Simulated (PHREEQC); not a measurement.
Model water analysis in mmol/kgw, 25 °C, pH 3.91, pe 8.8:

```csv
constituent,mmol/kgw
Na,0.753
K,1.44
Ca,1.68
Mg,0.488
Cl,1.78
S(6),2.26
Li,0.000663
```

Cl is adjusted to close the charge balance.
Valence states are taken as typed.

Computed with PHREEQC (ion-association model, wateq4f.dat).

Question: Give the saturation index SI = log(IAP/K) of Epsomite (MgSO4:7H2O), Gypsum (CaSO4:2H2O), before anything precipitates. Which could form?

Answer: Epsomite -4.32; Gypsum -1.33. All of them are undersaturated. (pH 3.91.)
